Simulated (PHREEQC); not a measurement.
PHREEQC input (ion-association model, phreeqc.dat):

```
SOLUTION_MASTER_SPECIES
  Tma  Tma+  0  Tma  74.145  # tetramethylammonium, taken as a free cation
SOLUTION_SPECIES
  Tma+ = Tma+
    -log_k 0
    -gamma 4.0 0
SOLUTION 1
  temp 25
  units mol/kgw
  pH 7 charge
  Ca 9.7e-05
  Tma 3.2e-05
END
```

Output (species under 1e-12 mol/kgw left out):

```
Initial solution 1.

-----------------------------Solution composition------------------------------

	Elements           Molality       Moles

	Ca                9.700e-05   9.700e-05
	Tma               3.200e-05   3.200e-05

----------------------------Description of solution----------------------------

                                       pH  =  10.339      Charge balance
                                       pe  =   4.000
    Specific Conductance (µS/cm,  25°C)  = 55
                        Density (g/cm³)  =   0.99706
                               Volume (L)  =   1.00296
                        Activity of water  =   1.000
                 Ionic strength (mol/kgw)  =   3.223e-04
                       Mass of water (kg)  =   1.000e+00
                 Total alkalinity (eq/kg)  =   2.260e-04
                       Temperature (°C)  =  25.00
                  Electrical balance (eq)  =  -4.335e-16
 Percent error, 100*(Cat-|An|)/(Cat+|An|)  =  -0.00
                               Iterations  =   9
                                  Total H  = 1.110127e+02
                                  Total O  = 5.550644e+01

----------------------------Distribution of species----------------------------

                                               Log       Log       Log    mole V
   Species          Molality    Activity  Molality  Activity     Gamma  cm³/mol

   OH-             2.257e-04   2.211e-04    -3.647    -3.655    -0.009     -4.12
   H+              4.671e-11   4.579e-11   -10.331   -10.339    -0.009      0.00
   H2O             5.551e+01   1.000e+00     1.744    -0.000     0.000     18.07
Ca            9.700e-05
   Ca+2            9.667e-05   8.908e-05    -4.015    -4.050    -0.036    -18.19
   CaOH+           3.296e-07   3.229e-07    -6.482    -6.491    -0.009     (0)
Tma           3.200e-05
   Tma+            3.200e-05   3.135e-05    -4.495    -4.504    -0.009     (0)

------------------------------Saturation indices-------------------------------

  Phase               SI** log IAP   log K(298 K,   1 atm)

  H2(g)           -28.73    -31.83   -3.10  H2
  H2O(g)           -1.50     -0.00    1.50  H2O
  O2(g)           -25.83    -28.72   -2.89  O2

**For a gas, SI = log10(fugacity). Fugacity = pressure * phi / 1 atm.
  For ideal gases, phi = 1.
```

This is a speciation only: nothing precipitates in the calculation. Species that the database lacks are ignored. (CH3)4N+ isn't in the database: it is added as a free cation with an ion size of 4 Å. Rows of some solids may be left out of the saturation table. The pe isn't typed and stays at its default of 4, so the indices of metals, sulfur and redox gases mean little. The printed conductance leaves out ions that have no diffusion coefficient in the database.
